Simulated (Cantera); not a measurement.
Input (Python, Cantera) and output of one run.

```python
import numpy as np
import cantera as ct

gas_names = """
    SF4 SF6
""".split()
cond_names = """
    CaF2(a) CaF2(b) CaF2(L) Ca(a) Ca(b) Ca(L)
""".split()


# ... load() reads the species with a 1 bar reference pressure and builds the phases ...
species = {s.name: s for s in load("nasa_gas.yaml", gas_names) + load("nasa_condensed.yaml", cond_names)}
# Each term lists the table entries of one substance; the one whose range holds T is used.
reactions = {
    'SF4(g) + CaF2 = Ca + SF6(g)':
        [(-1, ['SF4']), (-1, ['CaF2(a)', 'CaF2(b)', 'CaF2(L)']), (1, ['Ca(a)', 'Ca(b)', 'Ca(L)']), (1, ['SF6'])],
}


def pick(names, T):
    return next(species[n] for n in names if species[n].thermo.min_temp <= T <= species[n].thermo.max_temp)


results = []
for label, terms in reactions.items():
    print(label)
    print("     T/K   dH/kJ  dS/(J/K)   dG/kJ   log10 K")
    for T in [698, 798, 898, 998, 1098, 1198, 1298, 1398]:
        used = [(nu, pick(names, T)) for nu, names in terms]
        dH = sum(nu * s.thermo.h(T) for nu, s in used) / 1e6
        dS = sum(nu * s.thermo.s(T) for nu, s in used) / 1e3
        dG = dH - T * dS / 1e3
        logK = -dG * 1e6 / (ct.gas_constant * T * np.log(10))
        results.append((label, T, dH, dS, dG, logK, [s.name for _, s in used]))
        print(f"{T:8g} {dH:8.1f} {dS:8.1f} {dG:8.1f} {logK:8.2f}")
```

Result:

```
SF4(g) + CaF2 = Ca + SF6(g)
     T/K   dH/kJ  dS/(J/K)   dG/kJ   log10 K
     698    763.0    -47.0    795.9   -59.56
     798    763.0    -47.0    800.5   -52.40
     898    761.9    -48.3    805.3   -46.84
     998    760.7    -49.6    810.2   -42.40
    1098    759.5    -50.7    815.2   -38.78
    1198    766.9    -44.1    819.7   -35.74
    1298    765.5    -45.2    824.1   -33.16
    1398    763.9    -46.4    828.7   -30.96
```

Cantera with NASA thermochemical tables; ideal gases at 1 bar, condensed phases pure. Condensed species are held in their standard states even where they would react or evaporate.
